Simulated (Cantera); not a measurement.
## Reactions in the system C-H-O-Ti

Standard-state values (1 bar) from the NASA 1993 polynomials, evaluated with Cantera. Values are per mole of reaction as written; species without (g) are pure solids or liquids, kept so even where they would boil at 1 bar. TiC: taken at fixed stoichiometry.

3 CH₃OH(g) + 4 TiO₂ → Ti₄O₇ + C₃H₈(g) + 2 H₂O₂(g)

```tsv
T (K)	ΔH° (kJ)	ΔS° (J/K)	ΔG° (kJ)	log10 K	condensed phases
300	600.0	17.6	594.7	-103.55	TiO₂(rutile), Ti₄O₇(s)
2625	613.3	60.0	455.8	-9.07	TiO₂(l), Ti₄O₇(l)
2675	613.1	59.9	452.8	-8.84	TiO₂(l), Ti₄O₇(l)
2725	612.9	59.8	449.8	-8.62	TiO₂(l), Ti₄O₇(l)
2775	612.6	59.8	446.8	-8.41	TiO₂(l), Ti₄O₇(l)
2825	612.4	59.7	443.8	-8.21	TiO₂(l), Ti₄O₇(l)
2875	612.1	59.6	440.8	-8.01	TiO₂(l), Ti₄O₇(l)
2925	611.9	59.5	437.9	-7.82	TiO₂(l), Ti₄O₇(l)
```

2 C₆H₆(g) + 6 TiO₂ → 6 TiC + 12 O(g) + 3 C₂H₄(g)

| T (K) | ΔH° (kJ) | ΔS° (J/K) | ΔG° (kJ) | log10 K | condensed phases |
|---|---|---|---|---|---|
| 300 | 7545.9 | 1896.4 | 6977.0 | -1214.78 | TiO₂(rutile), TiC(s) |
| 2625 | 7047.1 | 1684.0 | 2626.7 | -52.27 | TiO₂(l), TiC(s) |
| 2675 | 7041.2 | 1681.7 | 2542.6 | -49.65 | TiO₂(l), TiC(s) |
| 2725 | 7035.4 | 1679.6 | 2458.6 | -47.13 | TiO₂(l), TiC(s) |
| 2775 | 7029.7 | 1677.5 | 2374.6 | -44.70 | TiO₂(l), TiC(s) |
| 2825 | 7024.3 | 1675.6 | 2290.8 | -42.36 | TiO₂(l), TiC(s) |
| 2875 | 7019.0 | 1673.7 | 2207.1 | -40.10 | TiO₂(l), TiC(s) |
| 2925 | 7013.8 | 1671.9 | 2123.4 | -37.92 | TiO₂(l), TiC(s) |
